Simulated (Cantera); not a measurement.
Mixture: 7.13 % C₂H₄, 19.5 % O₂, 73.4 % N₂, equivalence ratio 1.1, at 1000000 Pa, adiabatic and at constant volume. Ignition delay is the time to a rise of 400 K.

Computed with Cantera and GRI-Mech 3.0 (53 species, 325 reactions). GRI-Mech 3.0 was tuned for natural gas; its chemistry of ethylene as a main component is partial and can be far from experiment.

Task: Predict: delay at 1200 K; delay at 1250 K; delay at 1300 K; delay at 1350 K; delay at 1400 K; delay at 1450 K; apparent activation energy between 1350 and 1450 K.

Result: 
* **delay at 1200 K**: 0.945 ms
* **delay at 1250 K**: 0.283 ms
* **delay at 1300 K**: 95.3 µs
* **delay at 1350 K**: 35.2 µs
* **delay at 1400 K**: 15.1 µs
* **delay at 1450 K**: 8.13 µs
* **apparent activation energy between 1350 and 1450 K**: 240 kJ/mol
